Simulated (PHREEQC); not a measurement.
PHREEQC input (ion-association model, wateq4f.dat):

```
SOLUTION 1
  temp 25
  units mmol/kgw
  pH 7 charge
  N(5) 32.71
  Cu(2) 16
  Cl 26.31
  K 0.31
END
```

Output (species under 1e-12 mol/kgw left out):

```
Initial solution 1.

-----------------------------Solution composition------------------------------

	Elements           Molality       Moles

	Cl                2.631e-02   2.631e-02
	Cu(2)             1.600e-02   1.600e-02
	K                 3.100e-04   3.100e-04
	N(5)              3.271e-02   3.271e-02

----------------------------Description of solution----------------------------

                                       pH  =   1.650      Charge balance
                                       pe  =   4.000
                        Activity of water  =   0.998
                 Ionic strength (mol/kgw)  =   7.407e-02
                       Mass of water (kg)  =   1.000e+00
                 Total alkalinity (eq/kg)  =  -2.671e-02
                       Temperature (°C)  =  25.00
                  Electrical balance (eq)  =   3.580e-10
 Percent error, 100*(Cat-|An|)/(Cat+|An|)  =   0.00
                               Iterations  =   7
                                  Total H  = 1.110391e+02
                                  Total O  = 5.560435e+01

----------------------------Distribution of species----------------------------

                                               Log       Log       Log    mole V
   Species          Molality    Activity  Molality  Activity     Gamma  cm³/mol

   H+              2.671e-02   2.237e-02    -1.573    -1.650    -0.077      0.00
   H2O             5.551e+01   9.983e-01     1.744    -0.001     0.000     18.07
Cl            2.631e-02
   Cl-             2.583e-02   2.030e-02    -1.588    -1.692    -0.105     (0)
   CuCl+           4.673e-04   3.693e-04    -3.330    -3.433    -0.102     (0)
   CuCl2           3.958e-06   4.026e-06    -5.402    -5.395     0.007     (0)
   CuCl3-          3.671e-10   2.901e-10    -9.435    -9.537    -0.102     (0)
Cu(2)         1.600e-02
   Cu+2            1.553e-02   6.757e-03    -1.809    -2.170    -0.361     (0)
   CuCl+           4.673e-04   3.693e-04    -3.330    -3.433    -0.102     (0)
   CuCl2           3.958e-06   4.026e-06    -5.402    -5.395     0.007     (0)
   CuOH+           3.815e-09   3.015e-09    -8.419    -8.521    -0.102     (0)
   CuCl3-          3.671e-10   2.901e-10    -9.435    -9.537    -0.102     (0)
   Cu2(OH)2+2      9.787e-12   3.977e-12   -11.009   -11.400    -0.391     (0)
K             3.100e-04
   K+              3.100e-04   2.436e-04    -3.509    -3.613    -0.105     (0)
N(5)          3.271e-02
   NO3-            3.271e-02   2.542e-02    -1.485    -1.595    -0.109     (0)

------------------------------Saturation indices-------------------------------

  Phase               SI** log IAP   log K(298 K,   1 atm)

  Atacamite        -8.42     -1.08    7.34  Cu2(OH)3Cl
  Cu(OH)2          -7.51      1.13    8.64  Cu(OH)2
  Cu2(OH)3NO3     -10.23     -0.99    9.24  Cu2(OH)3NO3
  H2(g)           -11.30    -14.45   -3.15  H2
  H2O(g)           -1.51     -0.00    1.51  H2O
  Melanothallite   -9.29     -5.56    3.73  CuCl2
  O2(g)           -60.59    -63.48   -2.89  O2
  Tenorite         -6.49      1.13    7.62  CuO

**For a gas, SI = log10(fugacity). Fugacity = pressure * phi / 1 atm.
  For ideal gases, phi = 1.
```

No solid was allowed to form. Rows of some solids may be left out of the saturation table. The pe isn't typed and stays at its default of 4, so the indices of metals, sulfur and redox gases mean little.
